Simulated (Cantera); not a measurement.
A perfectly stirred reactor is fed with C2H4 : O2 : N2 = 1 : 2.8 : 7.05 (molar parts), at 5.00 bar; it is adiabatic with a 673 K inlet, and is followed from long to short residence time, starting on the burning branch (τ in s: 0.057, 0.026, 0.011, 0.0052, 0.0023, 0.001, 0.00047, 0.00021, 9.5e-05, 4.3e-05, 1.9e-05, 8.7e-06).

Model: GRI-Mech 3.0 (53 species, 325 reactions), integrated in Cantera. GRI-Mech 3.0 was tuned for natural gas; its chemistry of ethylene as a main component is partial and can be far from experiment.

x: mole fraction; the columns are a selection and need not sum to one.

| τ (s) | T (K) | x C2H4 | x O2 | x HCO | x CH4 | x H2O2 | x OH |
|---|---|---|---|---|---|---|---|
| 0.057 | 2852 | ? | 0.0156 | 1.73e-7 | 4.07e-9 | 5.72e-7 | 0.0162 |
| 0.026 | 2851 | ? | 0.0156 | 1.80e-7 | 8.89e-9 | 5.73e-7 | 0.0162 |
| 0.011 | 2851 | ? | 0.0157 | 1.98e-7 | 2.09e-8 | 5.74e-7 | 0.0163 |
| 0.0052 | 2850 | ? | 0.0159 | 2.32e-7 | 4.36e-8 | 5.75e-7 | 0.0164 |
| 0.0023 | 2847 | ? | 0.0163 | 3.14e-7 | 9.59e-8 | 5.78e-7 | 0.0165 |
| 0.0010 | 2841 | ? | 0.0171 | 5.06e-7 | 2.09e-7 | 5.81e-7 | 0.0169 |
| 0.00047 | 2828 | ? | 0.0184 | 8.90e-7 | 4.08e-7 | 5.80e-7 | 0.0174 |
| 0.00021 | 2799 | ? | 0.0205 | 1.78e-6 | 7.93e-7 | 5.70e-7 | 0.0181 |
| 9.5e-5 | 2746 | ? | 0.0233 | 3.68e-6 | 1.45e-6 | 5.52e-7 | 0.0191 |
| 4.3e-5 | 2668 | ? | 0.0270 | 7.74e-6 | 2.64e-6 | 5.51e-7 | 0.0199 |
| 1.9e-5 | 2570 | ? | 0.0317 | 1.68e-5 | 5.29e-6 | 5.96e-7 | 0.0202 |
| 8.7e-6 | 2470 | ? | 0.0378 | 3.59e-5 | 1.20e-5 | 7.05e-7 | 0.0195 |

Some entries are withheld; supply them.


- 0.057, x C2H4: 7.45e-8
- 0.026, x C2H4: 1.63e-7
- 0.011, x C2H4: 3.85e-7
- 0.0052, x C2H4: 8.10e-7
- 0.0023, x C2H4: 1.81e-6
- 0.0010, x C2H4: 4.07e-6
- 0.00047, x C2H4: 8.38e-6
- 0.00021, x C2H4: 1.78e-5
- 9.5e-5, x C2H4: 3.64e-5
- 4.3e-5, x C2H4: 7.38e-5
- 1.9e-5, x C2H4: 0.000156
- 8.7e-6, x C2H4: 0.000344
